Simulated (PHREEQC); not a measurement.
A solution holds 2.4 mmol/kgw NH4Cl and 51 mmol/kgw Na2HPO4, at 70 °C. It is in equilibrium with CO2 at log p = -1 (atm). Otherwise closed; pH follows from the charge balance.

Computed with PHREEQC (ion-association model, phreeqc.dat).

No solid was allowed to form.

Q: Order these C species by the share of C that they hold, largest first: HCO3-, CO2, NaCO3-, NaHCO3, CO3-2.

A: HCO3- (87 %), CO2 (9.4 %), NaHCO3 (2.1 %), NaCO3- (0.90 %), CO3-2 (0.21 %)

The pH is 7.14 and the ionic strength 0.137 mol/kgw. Away from 25 °C the constants follow the database's enthalpies or fits; those with neither stay at their 25 °C values.
